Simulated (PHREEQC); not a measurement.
Predominance of As at 25 °C: total As 8e-06 mol/kgw, in an inert sodium salt; pH is set by adding NaOH or an inert acid, and the ionic strength runs from 0.010 to 0.15 mol/kgw over the map. No CO2 enters from the air. The second axis is pe, inside the stability field of water, with full redox equilibrium. The run lets Arsenolite, As_native precipitate or redissolve, and no other solid.  Each point names the form that holds most of the As.

Computed with PHREEQC (ion-association model, wateq4f.dat).

### Question
Which form predominates at each of these points? (1) pH 5, pe 5 (Eh 0.30 V); (2) pH 13, pe -5.5 (Eh -0.33 V); (3) pH 6, pe 9.5 (Eh 0.56 V); (4) pH 1, pe 12.5 (Eh 0.74 V); (5) pH 10, pe 2 (Eh 0.12 V); (6) pH 1, pe 5 (Eh 0.30 V).

### Answer
(1) H2AsO4-; (2) AsO4-3; (3) H2AsO4-; (4) H3AsO4 (aq); (5) HAsO4-2; (6) H3AsO3 (aq).

Phases and species missing from the database can't appear, and slow reactions may keep a real system off this map.
